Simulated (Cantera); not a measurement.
**Reactions in the system H-Li-N-O**

Standard-state values (1 bar) from the NASA 1993 polynomials, evaluated with Cantera. Values are per mole of reaction as written; species without (g) are pure solids or liquids, kept so even where they would boil at 1 bar.

3 H₂O(g) + N₂O(g) + 8 Li = 4 Li₂O + 2 NH₃(g)

| T (K) | ΔH° (kJ) | ΔS° (J/K) | ΔG° (kJ) | log10 K | condensed phases |
|---|---|---|---|---|---|
| 300 | -1842.9 | -482.5 | -1698.2 | 295.67 | Li(s), Li₂O(s) |
| 550 | -1875.5 | -556.9 | -1569.2 | 149.03 | Li(l), Li₂O(s) |
| 750 | -1875.4 | -556.9 | -1457.7 | 101.52 | Li(l), Li₂O(s) |
| 950 | -1869.5 | -550.1 | -1346.9 | 74.06 | Li(l), Li₂O(s) |
| 1150 | -1857.5 | -540.4 | -1236.1 | 56.15 | Li(l), Li₂O(s) |
| 1350 | -1843.5 | -529.2 | -1129.2 | 43.69 | Li(l), Li₂O(s) |
| 1550 | -1827.7 | -518.2 | -1024.5 | 34.52 | Li(l), Li₂O(s) |
| 1750 | -1811.0 | -508.1 | -921.9 | 27.52 | Li(l), Li₂O(s) |
